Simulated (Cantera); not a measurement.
**Roasting and sulfation: FeS + SO₃ + CO₂**

A closed system holds: 1 mol FeS, 0.75 mol SO₃, a varied amount of CO₂, held at 10.0 mbar.

Cantera equilibrium calculation (NASA polynomials, part measured and part estimated; ideal gas, pure solids and liquids). Candidate condensed phases: C, Fe, Fe(CO)₅, FeO, FeS, FeSO₄, FeS₂, Fe₂O₃, Fe₂(SO₄)₃, Fe₃O₄, S; 25 gas species. Metal and sulfide melt together well below either melting point, which pure phases cannot show. Mutual solubility and eutectic melting of coexisting phases are not modelled. The tables' stoichiometric FeO is somewhat more stable than real wüstite, so its field is too wide. FeO, FeS: taken at fixed stoichiometry. Rates play no part.

Stable condensed phases:

```
T in K \ n(CO₂) in mol
         0.51 0.66 0.85  1.1  1.4  1.8  2.3    3  3.8
   1425     A    A    A    A    B    B    B    B    B
   1375     A    A    A    A    A    A    B    B    B
   1325     A    A    A    A    A    A    A    A    A
   1275     A    A    A    A    A    A    A    A    A
   1225     C    C    C    C    C    A    A    A    A
   1175     C    C    C    C    C    C    C    C    C
   1125     C    C    C    C    C    C    C    C    C
   1075     C    C    C    C    C    C    C    C    C
   1025     C    C    C    C    C    C    C    C    C
    975     C    C    C    C    C    C    C    C    C
    925     C    C    C    C    C    C    C    C    C
    875     C    C    C    C    C    C    C    C    C
    825     C    C    C    C    C    C    C    C    C
    775     D    D    D    D    D    D    D    D    D
```

A: FeO + FeS; B: FeO; C: FeS + Fe₃O₄; D: FeS₂ + Fe₃O₄.
